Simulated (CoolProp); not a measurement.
A single-stage vapour-compression cycle with the fluid: evaporating at 303.15 K (dew point), condensing at 357.15 K (bubble point), superheat 0 K, subcooling 2 K, compressor efficiency 0.7, no pressure losses. The same conditions are run with several fluids, on thermodynamics alone (safety and materials aside).

Computed with CoolProp (reference Helmholtz-energy equation of state of each fluid (n-perfluorobutane: Gao 2022; tetrahydrofuran: Fiedler 2023; R1234ze(Z): Akasaka 2019; R1234yf: Lemmon 2022; chloromethane (R40): Thol 2014; cyclopentane: Gedanitz 2015)).

Question: Rank n-perfluorobutane, tetrahydrofuran, R1234ze(Z), R1234yf, chloromethane (R40), cyclopentane by cooling COP, highest first.

Answer: tetrahydrofuran (3.42), cyclopentane (3.32), chloromethane (R40) (3.11), R1234ze(Z) (2.99), R1234yf (1.98), n-perfluorobutane (1.49)

```json
[
 {"fluid": "n-perfluorobutane", "pressure ratio": "4.03", "discharge temperature (K)": "357.1", "refrigerating effect (kJ/kg)": "22.7", "volumetric capacity (kJ/m³)": "755"},
 {"fluid": "tetrahydrofuran", "pressure ratio": "6.56", "discharge temperature (K)": "386.5", "refrigerating effect (kJ/kg)": "346", "volumetric capacity (kJ/m³)": "268"},
 {"fluid": "R1234ze(Z)", "pressure ratio": "4.49", "discharge temperature (K)": "366.5", "refrigerating effect (kJ/kg)": "131", "volumetric capacity (kJ/m³)": "1360"},
 {"fluid": "R1234yf", "pressure ratio": "3.49", "discharge temperature (K)": "363.0", "refrigerating effect (kJ/kg)": "57.9", "volumetric capacity (kJ/m³)": "2530"},
 {"fluid": "chloromethane (R40)", "pressure ratio": "3.58", "discharge temperature (K)": "415.2", "refrigerating effect (kJ/kg)": "277", "volumetric capacity (kJ/m³)": "4190"},
 {"fluid": "cyclopentane", "pressure ratio": "5.45", "discharge temperature (K)": "373.1", "refrigerating effect (kJ/kg)": "300", "volumetric capacity (kJ/m³)": "439"}
]
```

The compression ends wet for: n-perfluorobutane.
